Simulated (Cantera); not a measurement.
A Cantera script and what it prints.

```python
import numpy as np
import cantera as ct

gas_names = [...]  # 139 gases of nasa_gas.yaml made of C, Cu, H, N, O
cond_names = """
    C(gr) C6H6(L) C7H8(L) C8H18(L),n-octa Cu(cr) Cu(L) CuO(s) CuO2H2(s) Cu2O(s) Cu2O(L) H2O(s) H2O(L)
""".split()


# ... load() reads the species with a 1 bar reference pressure and builds the phases ...
atoms = {
    'CuO': {'Cu': 1, 'O': 1},
    'CO': {'C': 1, 'O': 1},
    'N2': {'N': 2},
    'CH4': {'C': 1, 'H': 4},
}
top_T = {'C(gr)': 4500, 'CuO(s)': 1390}  # K; cautious upper limits of use, not melting points


# ... equilibrate(T, P, feed) seeds the gas with the atoms and calls Mixture.equilibrate('TP', solver="vcs", rtol=1e-11, max_steps=5000) ...
results = []
feed = {'CuO': 1, 'CO': 5.4, 'N2': 6.5, 'CH4': 5.4}  # mol
for P in [10, 32, 100, 320, 1000, 3200, 10000, 32000, 100000, 320000, 1000000]:
    for T in [1150, 1250, 1350, 1450, 1550, 1650, 1750, 1850, 1950, 2050, 2150, 2250]:
        mix = equilibrate(T, P, feed)
        results.append((T, P, feed, dict(zip(mix.species_names, mix.species_moles))))

for T, P, feed, n in results:
    print(f"{T:7g} {P:10.4g}  " + (" + ".join(c for c in cond_names if n.get(c, 0) > 1e-12) or "gas only"))
```

Output:

```
   1150         10  C(gr) + Cu(cr)
   1250         10  C(gr) + Cu(cr)
   1350         10  C(gr) + Cu(cr)
   1450         10  C(gr) + Cu(L)
   1550         10  C(gr)
   1650         10  C(gr)
   1750         10  C(gr)
   1850         10  C(gr)
   1950         10  C(gr)
   2050         10  C(gr)
   2150         10  C(gr)
   2250         10  C(gr)
   1150         32  C(gr) + Cu(cr)
   1250         32  C(gr) + Cu(cr)
   1350         32  C(gr) + Cu(cr)
   1450         32  C(gr) + Cu(L)
   1550         32  C(gr)
   1650         32  C(gr)
   1750         32  C(gr)
   1850         32  C(gr)
   1950         32  C(gr)
   2050         32  C(gr)
   2150         32  C(gr)
   2250         32  C(gr)
   1150        100  C(gr) + Cu(cr)
   1250        100  C(gr) + Cu(cr)
   1350        100  C(gr) + Cu(cr)
   1450        100  C(gr) + Cu(L)
   1550        100  C(gr) + Cu(L)
   1650        100  C(gr)
   1750        100  C(gr)
   1850        100  C(gr)
   1950        100  C(gr)
   2050        100  C(gr)
   2150        100  C(gr)
   2250        100  C(gr)
   1150        320  C(gr) + Cu(cr)
   1250        320  C(gr) + Cu(cr)
   1350        320  C(gr) + Cu(cr)
   1450        320  C(gr) + Cu(L)
   1550        320  C(gr) + Cu(L)
   1650        320  C(gr) + Cu(L)
   1750        320  C(gr)
   1850        320  C(gr)
   1950        320  C(gr)
   2050        320  C(gr)
   2150        320  C(gr)
   2250        320  C(gr)
   1150       1000  C(gr) + Cu(cr)
   1250       1000  C(gr) + Cu(cr)
   1350       1000  C(gr) + Cu(cr)
   1450       1000  C(gr) + Cu(L)
   1550       1000  C(gr) + Cu(L)
   1650       1000  C(gr) + Cu(L)
   1750       1000  C(gr) + Cu(L)
   1850       1000  C(gr)
   1950       1000  C(gr)
   2050       1000  C(gr)
   2150       1000  C(gr)
   2250       1000  C(gr)
   1150       3200  C(gr) + Cu(cr)
   1250       3200  C(gr) + Cu(cr)
   1350       3200  C(gr) + Cu(cr)
   1450       3200  C(gr) + Cu(L)
   1550       3200  C(gr) + Cu(L)
   1650       3200  C(gr) + Cu(L)
   1750       3200  C(gr) + Cu(L)
   1850       3200  C(gr) + Cu(L)
   1950       3200  C(gr)
   2050       3200  C(gr)
   2150       3200  C(gr)
   2250       3200  C(gr)
   1150      1e+04  C(gr) + Cu(cr)
   1250      1e+04  C(gr) + Cu(cr)
   1350      1e+04  C(gr) + Cu(cr)
   1450      1e+04  C(gr) + Cu(L)
   1550      1e+04  C(gr) + Cu(L)
   1650      1e+04  C(gr) + Cu(L)
   1750      1e+04  C(gr) + Cu(L)
   1850      1e+04  C(gr) + Cu(L)
   1950      1e+04  C(gr) + Cu(L)
   2050      1e+04  C(gr)
   2150      1e+04  C(gr)
   2250      1e+04  C(gr)
   1150    3.2e+04  C(gr) + Cu(cr)
   1250    3.2e+04  C(gr) + Cu(cr)
   1350    3.2e+04  C(gr) + Cu(cr)
   1450    3.2e+04  C(gr) + Cu(L)
   1550    3.2e+04  C(gr) + Cu(L)
   1650    3.2e+04  C(gr) + Cu(L)
   1750    3.2e+04  C(gr) + Cu(L)
   1850    3.2e+04  C(gr) + Cu(L)
   1950    3.2e+04  C(gr) + Cu(L)
   2050    3.2e+04  C(gr) + Cu(L)
   2150    3.2e+04  C(gr)
   2250    3.2e+04  C(gr)
   1150      1e+05  C(gr) + Cu(cr)
   1250      1e+05  C(gr) + Cu(cr)
   1350      1e+05  C(gr) + Cu(cr)
   1450      1e+05  C(gr) + Cu(L)
   1550      1e+05  C(gr) + Cu(L)
   1650      1e+05  C(gr) + Cu(L)
   1750      1e+05  C(gr) + Cu(L)
   1850      1e+05  C(gr) + Cu(L)
   1950      1e+05  C(gr) + Cu(L)
   2050      1e+05  C(gr) + Cu(L)
   2150      1e+05  C(gr) + Cu(L)
   2250      1e+05  C(gr) + Cu(L)
   1150    3.2e+05  C(gr) + Cu(cr)
   1250    3.2e+05  C(gr) + Cu(cr)
   1350    3.2e+05  C(gr) + Cu(cr)
   1450    3.2e+05  C(gr) + Cu(L)
   1550    3.2e+05  C(gr) + Cu(L)
   1650    3.2e+05  C(gr) + Cu(L)
   1750    3.2e+05  C(gr) + Cu(L)
   1850    3.2e+05  C(gr) + Cu(L)
   1950    3.2e+05  C(gr) + Cu(L)
   2050    3.2e+05  C(gr) + Cu(L)
   2150    3.2e+05  C(gr) + Cu(L)
   2250    3.2e+05  C(gr) + Cu(L)
   1150      1e+06  C(gr) + Cu(cr)
   1250      1e+06  C(gr) + Cu(cr)
   1350      1e+06  C(gr) + Cu(cr)
   1450      1e+06  C(gr) + Cu(L)
   1550      1e+06  C(gr) + Cu(L)
   1650      1e+06  C(gr) + Cu(L)
   1750      1e+06  C(gr) + Cu(L)
   1850      1e+06  C(gr) + Cu(L)
   1950      1e+06  C(gr) + Cu(L)
   2050      1e+06  C(gr) + Cu(L)
   2150      1e+06  C(gr) + Cu(L)
   2250      1e+06  C(gr) + Cu(L)
```

Method: chemical equilibrium by Gibbs-energy minimisation in Cantera with the NASA 1993 tables (ideal gas, pure condensed phases).
